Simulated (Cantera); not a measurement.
An adiabatic, constant-pressure homogeneous reactor starts with C2H4 : O2 : N2 = 1 : 3 : 11.3 (molar parts), equivalence ratio 1.0, at 1175 K and 0.987 atm. Integrator tolerance rtol = 1e-08.

Cantera simulation using GRI-Mech 3.0 (53 species, 325 reactions); the numbers are that mechanism's predictions, not measurements. GRI-Mech 3.0 was tuned for natural gas; its chemistry of ethylene as a main component is partial and can be far from experiment.

**Question.** What does this change do: initial temperature 1175 to 1625 K?

**Answer.** 
```json
[
 {"quantity": "time of steepest temperature rise", "before": "0.791 ms", "after": "22.0 µs"},
 {"quantity": "temperature at 2.00 s", "before": "2701 K", "after": "2851 K"},
 {"quantity": "equilibrium temperature", "before": "2701 K", "after": "2851 K"},
 {"quantity": "x(C2H4) at 2.00 s", "before": "<1e-12 (gas-phase equilibrium <1e-12)", "after": "<1e-12 (gas-phase equilibrium <1e-12)"},
 {"quantity": "x(O2) at 2.00 s", "before": "0.0210 (gas-phase equilibrium 0.0210)", "after": "0.0262 (gas-phase equilibrium 0.0262)"},
 {"quantity": "x(NO2) at 2.00 s", "before": "2.21e-6 (gas-phase equilibrium 2.21e-6)", "after": "2.98e-6 (gas-phase equilibrium 2.98e-6)"},
 {"quantity": "x(HCN) at 2.00 s", "before": "9.21e-10 (gas-phase equilibrium 9.21e-10)", "after": "2.28e-9 (gas-phase equilibrium 2.28e-9)"},
 {"quantity": "x(C2H6) at 2.00 s", "before": "<1e-12 (gas-phase equilibrium <1e-12)", "after": "<1e-12 (gas-phase equilibrium <1e-12)"},
 {"quantity": "x(C2H) at 2.00 s", "before": "<1e-12 (gas-phase equilibrium <1e-12)", "after": "<1e-12 (gas-phase equilibrium <1e-12)"}
]
```

**Question.** What does this change do: pressure from 0.987 atm to 9.87 atm?

**Answer.** 
```
quantity                                                              before                                    after
---------------------------------  -----------------------------------------  ---------------------------------------
time of steepest temperature rise                                   0.791 ms                                  1.78 ms
temperature at 2.00 s                                                 2701 K                                   2849 K
equilibrium temperature                                               2701 K                                   2849 K
x(C2H4) at 2.00 s                      <1e-12 (gas-phase equilibrium <1e-12)    <1e-12 (gas-phase equilibrium <1e-12)
x(O2) at 2.00 s                        0.0210 (gas-phase equilibrium 0.0210)    0.0155 (gas-phase equilibrium 0.0155)
x(NO2) at 2.00 s                     2.21e-6 (gas-phase equilibrium 2.21e-6)  5.65e-6 (gas-phase equilibrium 5.65e-6)
x(HCN) at 2.00 s                   9.21e-10 (gas-phase equilibrium 9.21e-10)  4.12e-9 (gas-phase equilibrium 4.12e-9)
x(C2H6) at 2.00 s                      <1e-12 (gas-phase equilibrium <1e-12)    <1e-12 (gas-phase equilibrium <1e-12)
x(C2H) at 2.00 s                       <1e-12 (gas-phase equilibrium <1e-12)    <1e-12 (gas-phase equilibrium <1e-12)
```
